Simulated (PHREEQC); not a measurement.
PHREEQC input (ion-association model, wateq4f.dat):

```
SOLUTION 1
  temp 25
  units mmol/kgw
  pH 7 charge
  Cl 4
  Cu(2) 1.1
  N(5) 0.3
  K 1.8
END
```

Output (species under 1e-08 mol/kgw left out):

```
Initial solution 1.

-----------------------------Solution composition------------------------------

	Elements           Molality       Moles

	Cl                4.000e-03   4.000e-03
	Cu(2)             1.100e-03   1.100e-03
	K                 1.800e-03   1.800e-03
	N(5)              3.000e-04   3.000e-04

----------------------------Description of solution----------------------------

                                       pH  =   3.554      Charge balance
                                       pe  =   4.000
                        Activity of water  =   1.000
                 Ionic strength (mol/kgw)  =   5.383e-03
                       Mass of water (kg)  =   1.000e+00
                 Total alkalinity (eq/kg)  =  -3.000e-04
                       Temperature (°C)  =  25.00
                  Electrical balance (eq)  =   2.505e-13
 Percent error, 100*(Cat-|An|)/(Cat+|An|)  =   0.00
                               Iterations  =  10
                                  Total H  = 1.110127e+02
                                  Total O  = 5.550712e+01

----------------------------Distribution of species----------------------------

                                               Log       Log       Log    mole V
   Species          Molality    Activity  Molality  Activity     Gamma  cm³/mol

   H+              3.000e-04   2.795e-04    -3.523    -3.554    -0.031      0.00
   H2O             5.551e+01   9.999e-01     1.744    -0.000     0.000     18.07
Cl            4.000e-03
   Cl-             3.991e-03   3.687e-03    -2.399    -2.433    -0.034     (0)
   CuCl+           8.669e-06   8.014e-06    -5.062    -5.096    -0.034     (0)
   CuCl2           1.585e-08   1.587e-08    -7.800    -7.799     0.001     (0)
Cu(2)         1.100e-03
   Cu+2            1.091e-03   8.076e-04    -2.962    -3.093    -0.131     (0)
   CuCl+           8.669e-06   8.014e-06    -5.062    -5.096    -0.034     (0)
   CuOH+           3.125e-08   2.889e-08    -7.505    -7.539    -0.034     (0)
   CuCl2           1.585e-08   1.587e-08    -7.800    -7.799     0.001     (0)
K             1.800e-03
   K+              1.800e-03   1.663e-03    -2.745    -2.779    -0.034     (0)
N(5)          3.000e-04
   NO3-            3.000e-04   2.768e-04    -3.523    -3.558    -0.035     (0)

------------------------------Saturation indices-------------------------------

  Phase               SI** log IAP   log K(298 K,   1 atm)

  Atacamite        -5.30      2.04    7.34  Cu2(OH)3Cl
  Cu(OH)2          -4.63      4.01    8.64  Cu(OH)2
  Cu2(OH)3NO3      -8.32      0.92    9.24  Cu2(OH)3NO3
  H2(g)           -15.11    -18.26   -3.15  H2
  H2O(g)           -1.51     -0.00    1.51  H2O
  Melanothallite  -11.69     -7.96    3.73  CuCl2
  O2(g)           -52.97    -55.87   -2.89  O2
  Tenorite         -3.61      4.01    7.62  CuO

**For a gas, SI = log10(fugacity). Fugacity = pressure * phi / 1 atm.
  For ideal gases, phi = 1.
```

This is a speciation only: nothing precipitates in the calculation. Complexes and solids missing from the database can't appear. Rows of some solids may be left out of the saturation table. The pe isn't typed and stays at its default of 4, so the indices of metals, sulfur and redox gases mean little.
